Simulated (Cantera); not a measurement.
Input (Python, Cantera) and output of one run.

```python
import numpy as np
import cantera as ct

gas_names = [...]  # 123 gases of nasa_gas.yaml made of C, H, O, Si
cond_names = """
    C(gr) C6H6(L) C7H8(L) C8H18(L),n-octa H2O(s) H2O(L) Si(cr) Si(L) SiC(b) SiO2(Lqz) SiO2(hqz) SiO2(L)
""".split()


# ... load() reads the species with a 1 bar reference pressure and builds the phases ...
atoms = {
    'HMDSO': {'Si': 2, 'C': 6, 'H': 18, 'O': 1},
    'H2O': {'H': 2, 'O': 1},
}
top_T = {'C(gr)': 4500, 'SiC(b)': 3050}  # K; cautious upper limits of use, not melting points


# ... equilibrate(T, P, feed) seeds the gas with the atoms and calls Mixture.equilibrate('TP', solver="vcs", rtol=1e-11, max_steps=5000) ...
results = []
P = 13332.2  # Pa
for T in [1298, 1323, 1348, 1373, 1398, 1423, 1448, 1473, 1498, 1523, 1548, 1573, 1598, 1623]:
    for m in [1.5, 4.5, 7.5, 11, 14, 17, 20]:
        feed = {'HMDSO': 1, 'H2O': m}  # mol
        mix = equilibrate(T, P, feed)
        results.append((T, P, feed, dict(zip(mix.species_names, mix.species_moles))))

for T, P, feed, n in results:
    print(f"{T:7g} {feed['H2O']:10.4g}  " + (" + ".join(c for c in cond_names if n.get(c, 0) > 1e-12) or "gas only"))
```

It prints:

```
   1298        1.5  C(gr) + SiC(b) + SiO2(hqz)
   1298        4.5  C(gr) + SiO2(hqz)
   1298        7.5  C(gr) + SiO2(hqz)
   1298         11  SiO2(hqz)
   1298         14  SiO2(hqz)
   1298         17  SiO2(hqz)
   1298         20  SiO2(hqz)
   1323        1.5  C(gr) + SiC(b) + SiO2(hqz)
   1323        4.5  C(gr) + SiO2(hqz)
   1323        7.5  C(gr) + SiO2(hqz)
   1323         11  SiO2(hqz)
   1323         14  SiO2(hqz)
   1323         17  SiO2(hqz)
   1323         20  SiO2(hqz)
   1348        1.5  C(gr) + SiC(b) + SiO2(hqz)
   1348        4.5  C(gr) + SiO2(hqz)
   1348        7.5  C(gr) + SiO2(hqz)
   1348         11  SiO2(hqz)
   1348         14  SiO2(hqz)
   1348         17  SiO2(hqz)
   1348         20  SiO2(hqz)
   1373        1.5  C(gr) + SiC(b) + SiO2(hqz)
   1373        4.5  C(gr) + SiO2(hqz)
   1373        7.5  C(gr) + SiO2(hqz)
   1373         11  SiO2(hqz)
   1373         14  SiO2(hqz)
   1373         17  SiO2(hqz)
   1373         20  SiO2(hqz)
   1398        1.5  C(gr) + SiC(b) + SiO2(hqz)
   1398        4.5  C(gr) + SiO2(hqz)
   1398        7.5  C(gr) + SiO2(hqz)
   1398         11  SiO2(hqz)
   1398         14  SiO2(hqz)
   1398         17  SiO2(hqz)
   1398         20  SiO2(hqz)
   1423        1.5  C(gr) + SiC(b) + SiO2(hqz)
   1423        4.5  C(gr) + SiO2(hqz)
   1423        7.5  C(gr) + SiO2(hqz)
   1423         11  SiO2(hqz)
   1423         14  SiO2(hqz)
   1423         17  SiO2(hqz)
   1423         20  SiO2(hqz)
   1448        1.5  C(gr) + SiC(b) + SiO2(hqz)
   1448        4.5  C(gr) + SiO2(hqz)
   1448        7.5  C(gr) + SiO2(hqz)
   1448         11  SiO2(hqz)
   1448         14  SiO2(hqz)
   1448         17  SiO2(hqz)
   1448         20  SiO2(hqz)
   1473        1.5  C(gr) + SiC(b) + SiO2(hqz)
   1473        4.5  C(gr) + SiC(b) + SiO2(hqz)
   1473        7.5  C(gr) + SiO2(hqz)
   1473         11  SiO2(hqz)
   1473         14  SiO2(hqz)
   1473         17  SiO2(hqz)
   1473         20  SiO2(hqz)
   1498        1.5  C(gr) + SiC(b) + SiO2(hqz)
   1498        4.5  C(gr) + SiC(b) + SiO2(hqz)
   1498        7.5  C(gr) + SiO2(hqz)
   1498         11  SiO2(hqz)
   1498         14  SiO2(hqz)
   1498         17  SiO2(hqz)
   1498         20  SiO2(hqz)
   1523        1.5  C(gr) + SiC(b)
   1523        4.5  C(gr) + SiC(b) + SiO2(hqz)
   1523        7.5  C(gr) + SiC(b) + SiO2(hqz)
   1523         11  SiO2(hqz)
   1523         14  SiO2(hqz)
   1523         17  SiO2(hqz)
   1523         20  SiO2(hqz)
   1548        1.5  C(gr) + SiC(b)
   1548        4.5  SiC(b) + SiO2(hqz)
   1548        7.5  SiC(b) + SiO2(hqz)
   1548         11  SiO2(hqz)
   1548         14  SiO2(hqz)
   1548         17  SiO2(hqz)
   1548         20  SiO2(hqz)
   1573        1.5  C(gr) + SiC(b)
   1573        4.5  SiC(b) + SiO2(hqz)
   1573        7.5  SiC(b) + SiO2(hqz)
   1573         11  SiO2(hqz)
   1573         14  SiO2(hqz)
   1573         17  SiO2(hqz)
   1573         20  SiO2(hqz)
   1598        1.5  C(gr) + SiC(b)
   1598        4.5  SiC(b) + SiO2(hqz)
   1598        7.5  SiC(b) + SiO2(hqz)
   1598         11  SiO2(hqz)
   1598         14  SiO2(hqz)
   1598         17  SiO2(hqz)
   1598         20  SiO2(hqz)
   1623        1.5  C(gr) + SiC(b)
   1623        4.5  SiC(b) + SiO2(hqz)
   1623        7.5  SiC(b) + SiO2(hqz)
   1623         11  SiO2(hqz)
   1623         14  SiO2(hqz)
   1623         17  SiO2(hqz)
   1623         20  SiO2(hqz)
```

Method: chemical equilibrium by Gibbs-energy minimisation in Cantera with the NASA 1993 tables (ideal gas, pure condensed phases). The feed counts by its element totals alone. Mutual solubility and eutectic melting of coexisting phases are not modelled. The tables hold silica as quartz up to 1696 K and as liquid above; real silica turns to tridymite and cristobalite and melts near 1996 K. Gases not in the tables: Si(OH)4.
